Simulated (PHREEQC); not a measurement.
# Sulfide liquor

Consider water at 48 °C with 0.029 mol NaHS, 0.057 mol NaOH and 4.1e-05 mol NaAsO2 per kg of water. Closed to the air; pH follows from the charge balance.

Equilibrium calculation in PHREEQC: ion-association model, wateq4f.dat.

Precipitation was switched off in this run.

Estimate the pH, ionic strength.

pH 11.85; ionic strength 0.0987 mol/kgw.

In which forms is As present?

H2AsO3- 82 %, AsS(OH)(HS)- 17 %, HAsO3-2 0.6 % of the As.

Complexes and solids missing from the database can't appear. With this much S-2 the pH rests on the database's HS-/S-2 constant; if that pK is higher, the solution is more alkaline. Away from 25 °C the constants follow the database's enthalpies or fits; those with neither stay at their 25 °C values. The database's pK near 12.9 for HS-/S-2 is now thought far too low, so its S-2 is overstated. The polysulfide entries of wateq4f.dat were taken out for this run.
